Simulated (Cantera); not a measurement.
Dilute partial oxidation

An isothermal, constant-pressure homogeneous reactor starts with 1.90 % C₂H₄, 2.86 % O₂, 95.2 % N₂, equivalence ratio 2.0, at 1425 K and 17.8 atm.

Cantera simulation using GRI-Mech 3.0 (53 species, 325 reactions); the numbers are that mechanism's predictions, not measurements. GRI-Mech 3.0 was tuned for natural gas; its chemistry of ethylene as a main component is partial and can be far from experiment. The pressure lies above the range GRI-Mech 3.0 was tuned for (to about 10 atm). The temperature is held fixed by assumption; the heat of reaction is taken as removed at once.

```tsv
t (s)	x C₂H₄	x O₂	x CH₃	x C₂H₂	x CH₂	x C₂H	x CH₄
2.00e-5	0.00955	0.0179	0.000170	0.000748	2.37e-6	5.00e-8	0.000966
5.63e-5	0.00393	0.00842	7.91e-5	0.00105	4.56e-7	1.11e-8	0.00172
0.000159	0.00214	0.00445	4.06e-5	0.00110	1.35e-7	3.33e-9	0.00201
0.000447	0.00123	0.00221	2.03e-5	0.00116	4.11e-8	1.11e-9	0.00214
0.00126	0.000724	0.00101	9.80e-6	0.00124	1.21e-8	4.07e-10	0.00221
0.00355	0.000438	0.000415	4.62e-6	0.00133	3.52e-9	1.69e-10	0.00226
0.0100	0.000280	0.000147	2.15e-6	0.00140	8.75e-10	7.48e-11	0.00230
0.0282	0.000207	3.97e-5	1.06e-6	0.00144	1.62e-10	3.65e-11	0.00232
0.0794	0.000188	4.67e-6	7.30e-7	0.00145	3.03e-11	2.50e-11	0.00232
0.224	0.000196	2.50e-8	6.72e-7	0.00143	1.68e-11	2.31e-11	0.00231
0.630	0.000215	<1e-12	6.41e-7	0.00140	1.47e-11	2.19e-11	0.00230
1.77	0.000226	<1e-12	6.29e-7	0.00131	1.26e-11	1.98e-11	0.00237
5.00	0.000205	<1e-12	6.48e-7	0.00114	1.13e-11	1.68e-11	0.00252
```
x: mole fraction; the columns are a selection and need not sum to one.

Equilibrium at this temperature and pressure: C₂H₄ <1e-12, O₂ <1e-12, CH₃ 2.95e-11, C₂H₂ 1.03e-12, CH₂ <1e-12, C₂H <1e-12, CH₄ 1.43e-7 (gas phase only).
